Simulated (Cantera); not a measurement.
## Reactions in the system H-N-O-V

Standard-state values (1 bar) from the NASA 1993 polynomials, evaluated with Cantera. Values are per mole of reaction as written; species without (g) are pure solids or liquids, kept so even where they would boil at 1 bar. VO: taken at fixed stoichiometry.

3 H2O2(g) + N2(g) + 4 VO ⇌ 2 V2O5 + 2 NH3(g)

```
T (K)  ΔH° (kJ)  ΔS° (J/K)  ΔG° (kJ)  log10 K  condensed phases
-----  --------  ---------  --------  -------  ----------------
300     -1057.1     -404.8    -935.6   162.90    VO(s), V2O5(s)
1948     -915.1     -245.5    -436.9    11.72    VO(s), V2O5(l)
2023     -917.7     -246.8    -418.5    10.80    VO(s), V2O5(l)
2098    -1136.2     -352.7    -396.2     9.86    VO(l), V2O5(l)
2173    -1135.0     -352.1    -369.8     8.89    VO(l), V2O5(l)
2248    -1133.8     -351.6    -343.4     7.98    VO(l), V2O5(l)
2323    -1132.5     -351.1    -317.1     7.13    VO(l), V2O5(l)
2398    -1131.3     -350.5    -290.7     6.33    VO(l), V2O5(l)
```
